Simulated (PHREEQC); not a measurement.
Predominance of Cd at 25 °C: total Cd 5e-06 mol/kgw, S(6) 0.0071, in an inert sodium salt; pH is set by adding NaOH or an inert acid, and the ionic strength runs from 0.031 to 0.17 mol/kgw over the map. No CO2 enters from the air. The second axis is pe, inside the stability field of water, with full redox equilibrium. The run lets Cd(OH)2, Greenockite, CdMetal precipitate or redissolve, and no other solid.  Each point names the form that holds most of the Cd.

The numbers come from PHREEQC with the ion-association model, wateq4f.dat.

**Question.** Which form predominates at each of these points? (1) pH 13, pe -4 (Eh -0.24 V); (2) pH 13, pe -11.5 (Eh -0.68 V); (3) pH 12, pe -5.5 (Eh -0.33 V); (4) pH 1, pe 6.5 (Eh 0.38 V); (5) pH 8, pe -5.5 (Eh -0.33 V); (6) pH 2, pe 15.5 (Eh 0.92 V).

**Answer.** (1) Cd(OH)2 (solid); (2) Greenockite (solid); (3) Cd(OH)2 (solid); (4) Cd+2; (5) Greenockite (solid); (6) Cd+2.

Phases and species missing from the database can't appear, and slow reactions may keep a real system off this map.
